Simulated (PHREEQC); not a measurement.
## Hard or scaling water: an equilibrium model

Consider water at 25 °C with 0.021 mol SrCl2, 0.016 mol Na2SO4 and 0.0028 mol NaCl per kg of water. Closed to the air; pH follows from the charge balance.

Equilibrium calculation in PHREEQC: ion-association model, phreeqc.dat.

Precipitation was switched off in this run.

Q: Predict the ionic strength, specific conductance, density.

A: ionic strength 0.0928 mol/kgw; specific conductance 6820 µS/cm; density 1.002 g/cm³.

Q: In which forms is Sr present?

A: Sr+2 77 %, SrSO4 23 % of the Sr.

Saturation is exceeded, for instance for Celestite; the values hold only as long as no solid forms. Complexes and solids missing from the database can't appear.
